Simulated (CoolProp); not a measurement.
A single-stage vapour-compression cycle with the fluid: evaporating at 303.15 K (dew point), condensing at 324.15 K (bubble point), superheat 8 K, subcooling 2 K, compressor efficiency 0.85, no pressure losses. The same conditions are run with several fluids, on thermodynamics alone (safety and materials aside).

The numbers come from the reference Helmholtz-energy equation of state of each fluid (neopentane: Lemmon 2006; R125: Lemmon 2005; R365MFC: Lemmon 2016; hydrogen sulfide: Lemmon 2006; R410A: Lemmon 2003; R1234yf: Lemmon 2022) in CoolProp. Blends and air are pseudo-pure fits.

```tsv
fluid	cooling COP	pressure ratio	discharge temperature (K)	refrigerating effect (kJ/kg)	volumetric capacity (kJ/m³)
neopentane	11.3	1.82	327.4	268	1600
R125	9.16	1.65	334.7	84.8	8250
R365MFC	11.5	2.13	327.8	174	714
hydrogen sulfide	10.3	1.59	355.2	372	13500
R410A	9.53	1.67	342.4	154	10900
R1234yf	10.5	1.70	331.8	122	5070
```
